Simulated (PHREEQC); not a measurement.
PHREEQC input (Pitzer model, pitzer.dat):

```
SOLUTION 1
  temp 40
  units mol/kgw
  pH 7 charge
  S(6) 1.1
  Mg 1.1
  Cl 0.23
  Na 0.23
END
```

Output:

```
Initial solution 1.

-----------------------------Solution composition------------------------------

	Elements           Molality       Moles

	Cl                2.300e-01   2.300e-01
	Mg                1.100e+00   1.100e+00
	Na                2.300e-01   2.300e-01
	S(6)              1.100e+00   1.100e+00

----------------------------Description of solution----------------------------

                                       pH  =   6.252      Charge balance
                                       pe  =   4.000
    Specific Conductance (µS/cm,  40°C)  = 69098
                        Density (g/cm³)  =   1.12314
                               Volume (L)  =   1.02021
                        Activity of water  =   0.970
                 Ionic strength (mol/kgw)  =   4.630e+00
                       Mass of water (kg)  =   1.000e+00
                 Total alkalinity (eq/kg)  =   3.659e-14
                       Temperature (°C)  =  40.00
                  Electrical balance (eq)  =  -6.743e-09
 Percent error, 100*(Cat-|An|)/(Cat+|An|)  =  -0.00
                               Iterations  =  10
                         Gamma iterations  =   4
                      Osmotic coefficient  =   0.63165
                         Density of water  =   0.99221
                                  Total H  = 1.110124e+02
                                  Total O  = 5.990622e+01

----------------------------Distribution of species----------------------------

                                                    MacInnes  MacInnes
                                MacInnes       Log       Log       Log    mole V
   Species          Molality    Activity  Molality  Activity     Gamma  cm³/mol

   H+              8.840e-07   5.599e-07    -6.054    -6.252    -0.198      0.00
   OH-             2.916e-07   5.073e-08    -6.535    -7.295    -0.759      3.56
   H2O             5.551e+01   9.702e-01     1.744    -0.013     0.000     18.16
Cl            2.300e-01
   Cl-             2.300e-01   1.383e-01    -0.638    -0.859    -0.221     20.15
Mg            1.100e+00
   Mg+2            1.100e+00   1.392e-01     0.041    -0.856    -0.898    -18.74
   MgOH+           3.188e-06   1.303e-06    -5.496    -5.885    -0.389     (0)
Na            2.300e-01
   Na+             2.300e-01   1.541e-01    -0.638    -0.812    -0.174      1.22
S(6)          1.100e+00
   SO4-2           1.100e+00   2.250e-02     0.041    -1.648    -1.689     25.51
   HSO4-           2.596e-06   1.840e-06    -5.586    -5.735    -0.149     42.74

------------------------------Saturation indices-------------------------------

  Phase               SI** log IAP   log K(313 K,   1 atm)

  Bischofite       -7.06     -2.65    4.41  MgCl2:6H2O
  Brucite          -4.74    -15.45  -10.71  Mg(OH)2
  Epsomite         -0.85     -2.60   -1.75  MgSO4:7H2O
  H2O(g)           -1.15     -0.01    1.14  H2O
  Halite           -3.28     -1.67    1.61  NaCl
  Hexahydrite      -0.97     -2.58   -1.61  MgSO4:6H2O
  Kieserite        -1.97     -2.52   -0.55  MgSO4:H2O
  Leonhardite      -1.67     -2.56   -0.89  MgSO4:4H2O
  MgCl2_2H2O      -15.97     -2.60   13.37  MgCl2:2H2O
  MgCl2_4H2O       -9.30     -2.63    6.68  MgCl2:4H2O
  Mirabilite       -2.74     -3.40   -0.67  Na2SO4:10H2O
  Pentahydrite     -1.28     -2.57   -1.28  MgSO4:5H2O
  Thenardite       -2.90     -3.27   -0.37  Na2SO4

**For a gas, SI = log10(fugacity). Fugacity = pressure * phi / 1 atm.
  For ideal gases, phi = 1.
```

No solid was allowed to form. At this temperature some constants are extrapolated from 25 °C, and those without enthalpy data are left unchanged. Rows of some solids may be left out of the saturation table. The pe isn't typed and stays at its default of 4, so the indices of metals, sulfur and redox gases mean little. Solids whose constants lack an enthalpy keep their 25 °C log K in the table.
